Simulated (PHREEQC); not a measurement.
Model water analysis in mg/L, 25 °C, pH 7, pe 0.8:

```
constituent           mg/L
------------------  ------
Na                    10.6
K                   0.0069
Ca                    76.6
Mg                    69.4
Cl                     179
S(6) as SO4           75.6
Alkalinity as HCO3     219
Ba                    2.75
N(-3) as NH4          0.25
Mn(2)                 1.07
Br                    17.4
B                   0.0347
```

Valence states are taken as typed.

Model: ion-association model, phreeqc.dat, run in PHREEQC.

This is a speciation only: nothing precipitates in the calculation.

### Question
Estimate the ionic strength, charge-balance error.

### Answer
ionic strength 0.0147 mol/kgw; charge-balance error -1.8 %.

### Question
In which forms is C present?

### Answer
HCO3- 81 %, CO2 16 %, MgHCO3+ 1.6 %, CaHCO3+ 1.2 % of the C.

The solution is supersaturated, for example in Barite, Rhodochrosite, so a real one may precipitate; this is no full list.
